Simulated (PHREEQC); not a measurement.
## Brine: speciation

Consider water at 25 °C with 3.2 mol/kgw HCl, 4 mol/kgw KCl and 2.8 mol/kgw MgCl2. Closed to the air; pH follows from the charge balance.

Model: Pitzer model, pitzer.dat, run in PHREEQC.

Question: Give the saturation index SI = log(IAP/K) of Sylvite (KCl), Carnallite (KMgCl3:6H2O), Bischofite (MgCl2:6H2O), MgCl2_4H2O (MgCl2:4H2O), before anything precipitates. Which could form?

Answer: Sylvite +1.02; Carnallite +1.09; Bischofite -1.00; MgCl2_4H2O -2.57. Supersaturated: Sylvite, Carnallite. (pH -2.70.)

In brines, pH and single-ion activities rest on the MacInnes convention.
